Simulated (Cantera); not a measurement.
**Dilute partial oxidation**

A perfectly stirred reactor is fed with 0.946 % C2H4, 1.56 % O2, 97.5 % N2, equivalence ratio 1.8, at 6.20 bar; it is held at 1275 K, and followed from long to short residence time.

Computed with Cantera and GRI-Mech 3.0 (53 species, 325 reactions). GRI-Mech 3.0 was tuned for natural gas; its chemistry of ethylene as a main component is partial and can be far from experiment.

```json
[
 {"τ (s)": "17", "x C2H4": "0.000210", "x O2": "0.000102", "x C2H2": "0.000871", "x NO": "2.07e-10", "x CH2O": "1.10e-6", "x O": "3.68e-10"},
 {"τ (s)": "4.8", "x C2H4": "0.000268", "x O2": "0.000185", "x C2H2": "0.000833", "x NO": "3.78e-10", "x CH2O": "2.11e-6", "x O": "1.26e-9"},
 {"τ (s)": "1.3", "x C2H4": "0.000361", "x O2": "0.000329", "x C2H2": "0.000764", "x NO": "7.31e-10", "x CH2O": "4.07e-6", "x O": "4.52e-9"},
 {"τ (s)": "0.37", "x C2H4": "0.000501", "x O2": "0.000569", "x C2H2": "0.000669", "x NO": "1.46e-9", "x CH2O": "7.65e-6", "x O": "1.53e-8"},
 {"τ (s)": "0.10", "x C2H4": "0.000729", "x O2": "0.00102", "x C2H2": "0.000549", "x NO": "2.97e-9", "x CH2O": "1.51e-5", "x O": "5.23e-8"},
 {"τ (s)": "0.028", "x C2H4": "0.00108", "x O2": "0.00184", "x C2H2": "0.000440", "x NO": "5.22e-9", "x CH2O": "2.98e-5", "x O": "1.58e-7"},
 {"τ (s)": "0.0078", "x C2H4": "0.00163", "x O2": "0.00321", "x C2H2": "0.000367", "x NO": "7.33e-9", "x CH2O": "5.86e-5", "x O": "4.08e-7"},
 {"τ (s)": "0.0022", "x C2H4": "0.00247", "x O2": "0.00516", "x C2H2": "0.000331", "x NO": "8.24e-9", "x CH2O": "0.000107", "x O": "8.91e-7"},
 {"τ (s)": "0.00060", "x C2H4": "0.00371", "x O2": "0.00763", "x C2H2": "0.000301", "x NO": "7.93e-9", "x CH2O": "0.000178", "x O": "1.78e-6"}
]
```
x: mole fraction; the columns are a selection and need not sum to one.
